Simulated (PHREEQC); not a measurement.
Predominance of As at 40 °C: total As 5e-07 mol/kgw, C(4) 0.046, in an inert sodium salt; pH is set by adding NaOH or an inert acid, and the ionic strength runs from 0.15 to 0.63 mol/kgw over the map. No CO2 enters from the air. The second axis is pe, inside the stability field of water, with full redox equilibrium; C(-4) is shut off. Only these solids could form: Arsenolite, As_native.  Each point names the form that holds most of the As.

The numbers come from PHREEQC with the ion-association model, wateq4f.dat.

Problem. At pe = -1, how does the predominant form change with pH (grid from 2 to 13, step 1)?

Solution. As_native (solid) at pH 2; H3AsO3 (aq) at pH 3 to 7; HAsO4-2 at pH 8 to 10; AsO4-3 at pH 11 to 13.

Problem. At pe = 11, how does the predominant form change with pH (grid from 1 to 8, step 1)?

Solution. H3AsO4 (aq) at pH 1 to 2; H2AsO4- at pH 3 to 6; HAsO4-2 at pH 7 to 8.

Phases and species missing from the database can't appear, and slow reactions may keep a real system off this map. Away from 25 °C the constants follow the database's enthalpies or fits; those with neither stay at their 25 °C values.
